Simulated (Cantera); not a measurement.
What does this Cantera script print?

```python
import numpy as np
import cantera as ct

gas = ct.Solution("gri30.yaml")
gas.TPX = 800, 1000000, {'C2H4': 1, 'O2': 6.98, 'N2': 26.2}
inlet = ct.Reservoir(gas, clone=True)
gas.equilibrate("HP")  # start burning
reactor = ct.IdealGasConstPressureReactor(gas, energy="on", clone=False)
exhaust = ct.Reservoir(gas, clone=True)
tau = [0.083, 0.028, 0.0095, 0.0032, 0.0011, 0.00037, 0.00012, 4.2e-05, 1.4e-05, 4.8e-06][0]
for a, b in ((inlet, reactor), (reactor, exhaust)):
    ct.MassFlowController(a, b, mdot=lambda t: reactor.mass / tau)
net = ct.ReactorNet([reactor])
show = ['C2H4', 'O2', 'C2H6', 'H', 'CH4']

rows = []
print(f"{'tau/s':>10s}{'T/K':>9s}" + "".join(f"{s:>11s}" for s in show))
for tau in [0.083, 0.028, 0.0095, 0.0032, 0.0011, 0.00037, 0.00012, 4.2e-05, 1.4e-05, 4.8e-06]:
    net.initial_time = 0.0
    net.advance(30 * tau)
    before = gas.X
    net.advance(40 * tau)
    drift = np.max(np.abs(gas.X - before) / (gas.X + 1e-9))
    rows.append([gas.T, *gas[show].X, drift])
    print(f"{tau:10.3e}{gas.T:9.1f}" + "".join(f"{x:11.3e}" for x in gas[show].X))
```

Result:

```
     tau/s      T/K       C2H4         O2       C2H6          H        CH4
 8.300e-02   1864.1  1.646e-06  1.163e-01  3.919e-13  7.209e-07  2.279e-08
 2.800e-02   1862.8  4.052e-06  1.164e-01  2.501e-12  1.260e-06  5.558e-08
 9.500e-03   1860.2  8.951e-06  1.164e-01  1.435e-11  2.790e-06  1.201e-07
 3.200e-03   1855.1  1.847e-05  1.166e-01  7.255e-11  7.084e-06  2.402e-07
 1.100e-03   1845.3  3.623e-05  1.170e-01  3.183e-10  1.844e-05  4.667e-07
 3.700e-04   1825.6  7.180e-05  1.178e-01  1.380e-09  4.821e-05  1.004e-06
 1.200e-04   1783.4  1.554e-04  1.199e-01  7.321e-09  1.194e-04  2.911e-06
 4.200e-05   1692.0  4.301e-04  1.255e-01  7.722e-08  2.171e-04  1.448e-05
 1.400e-05    800.0  2.926e-02  2.042e-01  2.676e-18  1.077e-23  2.947e-17
 4.800e-06    800.0  2.926e-02  2.042e-01  2.120e-19  2.035e-24  2.334e-18
```

Cantera simulation using GRI-Mech 3.0 (53 species, 325 reactions); the numbers are that mechanism's predictions, not measurements. GRI-Mech 3.0 was tuned for natural gas; its chemistry of ethylene as a main component is partial and can be far from experiment.
